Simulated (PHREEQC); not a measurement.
PHREEQC input (ion-association model, phreeqc.dat):

```
SOLUTION 1
  temp 25
  units mg/L
  pH 3.28
  pe 11.6
  Na 1360
  K 248
  Ca 589
  Mg 8.12
  Cl 1390
  S(6) 2790 as SO4
  Cu(2) 5.3
  Pb 144
  Mn(2) 36.2
END
```

Output:

```
Initial solution 1.

-----------------------------Solution composition------------------------------

	Elements           Molality       Moles

	Ca                1.479e-02   1.479e-02
	Cl                3.947e-02   3.947e-02
	Cu(2)             8.396e-05   8.396e-05
	K                 6.384e-03   6.384e-03
	Mg                3.362e-04   3.362e-04
	Mn(2)             6.633e-04   6.633e-04
	Na                5.955e-02   5.955e-02
	Pb                6.996e-04   6.996e-04
	S(6)              2.924e-02   2.924e-02

----------------------------Description of solution----------------------------

                                       pH  =   3.280
                                       pe  =  11.600
    Specific Conductance (µS/cm,  25°C)  = 8606
                        Density (g/cm³)  =   1.00268
                               Volume (L)  =   1.00393
                        Activity of water  =   0.998
                 Ionic strength (mol/kgw)  =   1.167e-01
                       Mass of water (kg)  =   1.000e+00
                 Total alkalinity (eq/kg)  =  -1.148e-03
                       Temperature (°C)  =  25.00
                  Electrical balance (eq)  =   2.296e-03
 Percent error, 100*(Cat-|An|)/(Cat+|An|)  =   1.35
                               Iterations  =   7
                                  Total H  = 1.110136e+02
                                  Total O  = 5.562316e+01

----------------------------Distribution of species----------------------------

                                               Log       Log       Log    mole V
   Species          Molality    Activity  Molality  Activity     Gamma  cm³/mol

   H+              6.408e-04   5.248e-04    -3.193    -3.280    -0.087      0.00
   OH-             2.566e-11   1.924e-11   -10.591   -10.716    -0.125     -3.69
   H2O             5.551e+01   9.976e-01     1.744    -0.001     0.000     18.07
Ca            1.479e-02
   Ca+2            1.001e-02   3.742e-03    -2.000    -2.427    -0.427    -17.39
   CaSO4           4.765e-03   4.895e-03    -2.322    -2.310     0.012      7.50
   CaHSO4+         2.185e-05   1.688e-05    -4.660    -4.773    -0.112     (0)
   CaOH+           1.528e-12   1.180e-12   -11.816   -11.928    -0.112     (0)
Cl            3.947e-02
   Cl-             3.931e-02   2.969e-02    -1.406    -1.527    -0.122     18.36
   PbCl+           1.207e-04   9.327e-05    -3.918    -4.030    -0.112      8.12
   MnCl+           2.567e-05   1.986e-05    -4.590    -4.702    -0.112     -2.91
   PbCl2           4.273e-06   4.389e-06    -5.369    -5.358     0.012     34.97
   CuCl+           2.118e-06   1.606e-06    -5.674    -5.794    -0.120      0.98
   MnCl2           2.505e-07   2.574e-07    -6.601    -6.589     0.012     85.89
   PbCl3-          1.340e-07   1.035e-07    -6.873    -6.985    -0.112     66.24
   CuCl2           2.493e-08   2.561e-08    -7.603    -7.592     0.012     31.02
   PbCl4-2         4.128e-09   1.471e-09    -8.384    -8.832    -0.448    102.52
   MnCl3-          2.721e-09   2.105e-09    -8.565    -8.677    -0.112     43.93
   CuCl3-          3.559e-12   2.698e-12   -11.449   -11.569    -0.120     (0)
   CuCl4-2         1.122e-15   4.015e-16   -14.950   -15.396    -0.446     (0)
Cu(2)         8.396e-05
   Cu+2            5.243e-05   2.009e-05    -4.280    -4.697    -0.417    -25.91
   CuSO4           2.938e-05   3.018e-05    -4.532    -4.520     0.012     13.09
   CuCl+           2.118e-06   1.606e-06    -5.674    -5.794    -0.120      0.98
   CuCl2           2.493e-08   2.561e-08    -7.603    -7.592     0.012     31.02
   CuOH+           5.038e-10   3.819e-10    -9.298    -9.418    -0.120     (0)
   CuCl3-          3.559e-12   2.698e-12   -11.449   -11.569    -0.120     (0)
   Cu(OH)2         1.477e-12   1.517e-12   -11.831   -11.819     0.012     (0)
   Cu2(OH)2+2      1.791e-13   6.383e-14   -12.747   -13.195    -0.448     (0)
   CuCl4-2         1.122e-15   4.015e-16   -14.950   -15.396    -0.446     (0)
   Cu(OH)3-        2.248e-22   1.737e-22   -21.648   -21.760    -0.112     (0)
   Cu(OH)4-2       1.849e-31   6.589e-32   -30.733   -31.181    -0.448     (0)
H(0)          2.395e-33
   H2              1.198e-33   1.230e-33   -32.922   -32.910     0.012     28.61
K             6.384e-03
   K+              6.081e-03   4.577e-03    -2.216    -2.339    -0.123      9.26
   KSO4-           3.037e-04   2.366e-04    -3.518    -3.626    -0.109     34.40
Mg            3.362e-04
   Mg+2            2.029e-04   7.938e-05    -3.693    -4.100    -0.408    -21.09
   MgSO4           1.333e-04   1.369e-04    -3.875    -3.864     0.012      5.84
   MgOH+           6.909e-13   5.478e-13   -12.161   -12.261    -0.101     (0)
Mn(2)         6.633e-04
   Mn+2            4.283e-04   1.641e-04    -3.368    -3.785    -0.417    -18.03
   MnSO4           2.090e-04   2.147e-04    -3.680    -3.668     0.012     22.54
   MnCl+           2.567e-05   1.986e-05    -4.590    -4.702    -0.112     -2.91
   MnCl2           2.505e-07   2.574e-07    -6.601    -6.589     0.012     85.89
   MnCl3-          2.721e-09   2.105e-09    -8.565    -8.677    -0.112     43.93
   MnOH+           1.037e-11   8.020e-12   -10.984   -11.096    -0.112     (0)
   Mn(OH)3-        2.310e-29   1.787e-29   -28.636   -28.748    -0.112     (0)
Na            5.955e-02
   Na+             5.744e-02   4.459e-02    -1.241    -1.351    -0.110     -1.06
   NaSO4-          2.111e-03   1.644e-03    -2.676    -2.784    -0.109     16.55
   NaOH            8.351e-23   8.579e-23   -22.078   -22.067     0.012     (0)
O(0)          5.336e-27
   O2              2.668e-27   2.741e-27   -26.574   -26.562     0.012     30.40
Pb            6.996e-04
   PbSO4           3.177e-04   3.264e-04    -3.498    -3.486     0.012     (0)
   Pb+2            2.214e-04   7.890e-05    -3.655    -4.103    -0.448    -14.80
   PbCl+           1.207e-04   9.327e-05    -3.918    -4.030    -0.112      8.12
   Pb(SO4)2-2      3.536e-05   1.260e-05    -4.452    -4.900    -0.448     (0)
   PbCl2           4.273e-06   4.389e-06    -5.369    -5.358     0.012     34.97
   PbCl3-          1.340e-07   1.035e-07    -6.873    -6.985    -0.112     66.24
   PbCl4-2         4.128e-09   1.471e-09    -8.384    -8.832    -0.448    102.52
   PbOH+           3.785e-09   2.924e-09    -8.422    -8.534    -0.112     (0)
   Pb2OH+3         5.264e-11   5.165e-12   -10.279   -11.287    -1.008     (0)
   Pb(OH)2         2.105e-15   2.162e-15   -14.677   -14.665     0.012     (0)
   Pb(OH)3-        6.108e-23   4.719e-23   -22.214   -22.326    -0.112     (0)
   Pb3(OH)4+2      2.372e-23   8.452e-24   -22.625   -23.073    -0.448     (0)
   Pb(OH)4-2       5.766e-31   2.055e-31   -30.239   -30.687    -0.448     (0)
S(6)          2.924e-02
   SO4-2           2.079e-02   7.356e-03    -1.682    -2.133    -0.451     15.68
   CaSO4           4.765e-03   4.895e-03    -2.322    -2.310     0.012      7.50
   NaSO4-          2.111e-03   1.644e-03    -2.676    -2.784    -0.109     16.55
   HSO4-           4.858e-04   3.754e-04    -3.314    -3.426    -0.112     40.56
   PbSO4           3.177e-04   3.264e-04    -3.498    -3.486     0.012     (0)
   KSO4-           3.037e-04   2.366e-04    -3.518    -3.626    -0.109     34.40
   MnSO4           2.090e-04   2.147e-04    -3.680    -3.668     0.012     22.54
   MgSO4           1.333e-04   1.369e-04    -3.875    -3.864     0.012      5.84
   Pb(SO4)2-2      3.536e-05   1.260e-05    -4.452    -4.900    -0.448     (0)
   CuSO4           2.938e-05   3.018e-05    -4.532    -4.520     0.012     13.09
   CaHSO4+         2.185e-05   1.688e-05    -4.660    -4.773    -0.112     (0)

------------------------------Saturation indices-------------------------------

  Phase               SI** log IAP   log K(298 K,   1 atm)

  Anglesite         1.55     -6.24   -7.79  PbSO4
  Gypsum            0.02     -4.56   -4.58  CaSO4:2H2O
  H2(g)           -29.81    -32.91   -3.10  H2
  H2O(g)           -1.50     -0.00    1.50  H2O
  Halite           -4.45     -2.88    1.57  NaCl
  Hausmannite     -22.95     38.08   61.03  Mn3O4
  Manganite        -7.69     17.65   25.34  MnOOH
  O2(g)           -23.67    -26.56   -2.89  O2
  Pb(OH)2          -5.70      2.45    8.15  Pb(OH)2
  Pyrochroite     -12.43      2.77   15.20  Mn(OH)2
  Pyrolusite       -8.85     32.53   41.38  MnO2:H2O
  Sylvite          -4.77     -3.87    0.90  KCl

**For a gas, SI = log10(fugacity). Fugacity = pressure * phi / 1 atm.
  For ideal gases, phi = 1.
```

This is a speciation only: nothing precipitates in the calculation. Examples of supersaturated solids here: Anglesite. Others may be too. Complexes and solids missing from the database can't appear. Rows of some solids may be left out of the saturation table.
